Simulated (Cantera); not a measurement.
Cantera with NASA thermochemical tables; ideal gases at 1 bar, condensed phases pure. Values are per mole of reaction as written; species without (g) are pure solids or liquids, kept so even where they would boil at 1 bar.

Between 1300 and 2300 K, where is each reaction favourable under standard conditions?
- 3 Ti3O5 = 9 Ti + 5 O3(g)


- 3 Ti3O5 = 9 Ti + 5 O3(g): ΔG° is 6810 kJ at 1300 K and 5951 kJ at 2300 K; it stays positive (K < 1). ΔH° is 7562 kJ and ΔS° 700 J/K at 2300 K.
